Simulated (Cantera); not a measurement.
Standard-state values (1 bar) from the NASA 1993 polynomials, evaluated with Cantera. Values are per mole of reaction as written; species without (g) are pure solids or liquids, kept so even where they would boil at 1 bar. TiO: taken at fixed stoichiometry.

C + O2(g) → CO2(g), with ΔH° = -393.5 kJ and ΔS° = 2.9 J/K at 300 K.

Question: How far is the shortcut ΔG° ≈ ΔH°(300 K) − T·ΔS°(300 K) from the full temperature-dependent value at 1323, 1398, 1473, 1548, 1623, 1698, 1773 K?

Answer: 
| T (K) | shortcut (kJ) | full (kJ) | difference (kJ) | difference in log10 K |
|---|---|---|---|---|
| 1323 | -397.3 | -396.2 | -1.2 | 0.05 |
| 1398 | -397.6 | -396.2 | -1.4 | 0.05 |
| 1473 | -397.8 | -396.2 | -1.5 | 0.05 |
| 1548 | -398.0 | -396.3 | -1.7 | 0.06 |
| 1623 | -398.2 | -396.3 | -1.9 | 0.06 |
| 1698 | -398.4 | -396.3 | -2.1 | 0.07 |
| 1773 | -398.6 | -396.3 | -2.3 | 0.07 |
The shortcut ignores the heat-capacity change of the reaction.
